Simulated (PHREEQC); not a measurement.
A made-up water analysis in mmol/kgw, 25 °C, pH 3.71, pe 9.6:

```csv
constituent,mmol/kgw
Na,0.958
K,0.286
Ca,2.27
Mg,0.162
Cl,2.04
S(6),2.32
O(0) (counted as O atoms),0.26
Fe(3),0.0632
```

Valence states are taken as typed.

Equilibrium calculation in PHREEQC: ion-association model, wateq4f.dat.

Question: Give the saturation index SI = log(IAP/K) of Epsomite (MgSO4:7H2O), Gypsum (CaSO4:2H2O), Jarosite-Na (NaFe3(SO4)2(OH)6), Hematite (Fe2O3), Goethite (FeOOH), Jarosite-K (KFe3(SO4)2(OH)6), before anything precipitates. Which could form?

Answer: Epsomite -4.79; Gypsum -1.20; Jarosite-Na -0.25; Hematite +13.64; Goethite +5.82; Jarosite-K +3.15. Supersaturated: Hematite, Goethite, Jarosite-K. (pH 3.71.)

A positive SI says that a solid can form, not how fast.
